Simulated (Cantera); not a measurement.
An isothermal, constant-pressure homogeneous reactor starts with 0.707 % C2H6, 5.09 % O2, 94.2 % N2, equivalence ratio 0.49, at 925 K and 1.30 bar.

Model: GRI-Mech 3.0 (53 species, 325 reactions), integrated in Cantera. Below about 1000 K GRI-Mech 3.0 lacks low-temperature oxidation paths. The temperature is held fixed by assumption; the heat of reaction is taken as removed at once.

Predict: x(O2) at 20.0 s; x(N2O) at 20.0 s; x(H2O) at 20.0 s; x(CH2O) at 20.0 s; x(CH4) at 20.0 s; x(OH) at 20.0 s.


- x(O2) at 20.0 s: 0.0277 (gas-phase equilibrium 0.0260)
- x(N2O) at 20.0 s: 5.92e-8 (gas-phase equilibrium 5.52e-10)
- x(H2O) at 20.0 s: 0.0211 (gas-phase equilibrium 0.0211)
- x(CH2O) at 20.0 s: 3.78e-9 (gas-phase equilibrium <1e-12)
- x(CH4) at 20.0 s: 6.42e-8 (gas-phase equilibrium <1e-12)
- x(OH) at 20.0 s: 2.16e-8 (gas-phase equilibrium 6.04e-9)
